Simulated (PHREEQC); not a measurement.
Part of a PHREEQC output (Pitzer model, pitzer.dat) (species under 1e-09 mol/kgw left out):

```
Initial solution 1.

-----------------------------Solution composition------------------------------

	Elements           Molality       Moles

	Ca                3.440e-03   3.440e-03
	Cl                2.840e-02   2.840e-02
	K                 1.220e-02   1.220e-02
	Mg                5.410e-03   5.410e-03
	Na                1.050e-01   1.050e-01
	S(6)              5.700e-02   5.700e-02

----------------------------Description of solution----------------------------

                                       pH  =   3.090
                                       pe  =   4.000
    Specific Conductance (µS/cm,  25°C)  = 13073
                        Density (g/cm³)  =   1.00531
                               Volume (L)  =   1.00431
                        Activity of water  =   0.997
                 Ionic strength (mol/kgw)  =   2.030e-01
                       Mass of water (kg)  =   1.000e+00
                 Total alkalinity (eq/kg)  =  -2.601e-03
                       Temperature (°C)  =  25.00
                  Electrical balance (eq)  =  -4.899e-03
 Percent error, 100*(Cat-|An|)/(Cat+|An|)  =  -1.77
                               Iterations  =   9
                         Gamma iterations  =   3
                      Osmotic coefficient  =   0.82006
                         Density of water  =   0.99704
                                  Total H  = 1.110150e+02
                                  Total O  = 5.573422e+01

----------------------------Distribution of species----------------------------

                                                    MacInnes  MacInnes
                                MacInnes       Log       Log       Log    mole V
   Species          Molality    Activity  Molality  Activity     Gamma  cm³/mol

   H+              1.191e-03   8.128e-04    -2.924    -3.090    -0.166      0.00
   H2O             5.551e+01   9.969e-01     1.744    -0.001     0.000     18.07
Ca            3.440e-03
   Ca+2            3.440e-03   5.857e-04    -2.463    -3.232    -0.769    -17.21
Cl            2.840e-02
   Cl-             2.840e-02   2.033e-02    -1.547    -1.692    -0.145     18.46
K             1.220e-02
   K+              1.220e-02   8.528e-03    -1.914    -2.069    -0.156      9.35
Mg            5.410e-03
   Mg+2            5.410e-03   1.138e-03    -2.267    -2.944    -0.677    -20.92
Na            1.050e-01
   Na+             1.050e-01   7.486e-02    -0.979    -1.126    -0.147     -0.93
S(6)          5.700e-02
   SO4-2           5.559e-02   1.313e-02    -1.255    -1.882    -0.627     16.51
   HSO4-           1.410e-03   1.017e-03    -2.851    -2.993    -0.142     40.65

------------------------------Saturation indices-------------------------------

  Phase               SI** log IAP   log K(298 K,   1 atm)

  Arcanite         -4.14     -6.02   -1.88  K2SO4
  Bischofite      -10.93     -6.34    4.59  MgCl2:6H2O
  Brucite         -13.88    -24.76  -10.88  Mg(OH)2
  Carnallite      -14.52    -10.10    4.42  KMgCl3:6H2O
  Epsomite         -2.99     -4.84   -1.85  MgSO4:7H2O
  Glaserite        -7.29    -11.10   -3.80  NaK3(SO4)2
  Glauberite       -3.90     -9.25   -5.35  Na2Ca(SO4)2
  Goergeyite       -2.22    -31.59  -29.37  K2Ca5(SO4)6H2O
  Gypsum           -0.52     -5.12   -4.60  CaSO4:2H2O
  H2O(g)           -1.50     -0.00    1.50  H2O
  Halite           -4.40     -2.82    1.58  NaCl
  Hexahydrite      -3.27     -4.83   -1.57  MgSO4:6H2O
  Kainite          -8.40     -8.59   -0.19  KMgClSO4:3H2O
  Kieserite        -4.56     -4.83   -0.27  MgSO4:H2O
  Leonhardite      -3.94     -4.83   -0.89  MgSO4:4H2O
  Leonite          -6.87    -10.85   -3.98  K2Mg(SO4)2:4H2O
  MgCl2_2H2O      -20.89     -6.33   14.56  MgCl2:2H2O
  MgCl2_4H2O      -13.31     -6.33    6.98  MgCl2:4H2O
  Mirabilite       -2.91     -4.15   -1.24  Na2SO4:10H2O
  Misenite        -37.46    -48.26  -10.81  K8H6(SO4)7
  Pentahydrite     -3.55     -4.83   -1.28  MgSO4:5H2O
  Polyhalite       -7.33    -21.08  -13.74  K2MgCa2(SO4)4:2H2O
  Portlandite     -19.85    -25.04   -5.19  Ca(OH)2
  Schoenite        -6.53    -10.85   -4.33  K2Mg(SO4)2:6H2O
  Sylvite          -4.66     -3.76    0.90  KCl
  Syngenite        -4.71    -11.14   -6.43  K2Ca(SO4)2:H2O
  Thenardite       -3.83     -4.13   -0.30  Na2SO4

**For a gas, SI = log10(fugacity). Fugacity = pressure * phi / 1 atm.
  For ideal gases, phi = 1.
```

### Question
What share of the S does its main species hold, and what mean charge does dissolved S carry?

### Answer
SO4-2 holds 98 % of the S; over all its species the charge per S is -1.98.

No solid was allowed to form. Complexes and solids missing from the database can't appear. Rows of some solids may be left out of the saturation table. The pe isn't typed and stays at its default of 4, so the indices of metals, sulfur and redox gases mean little.
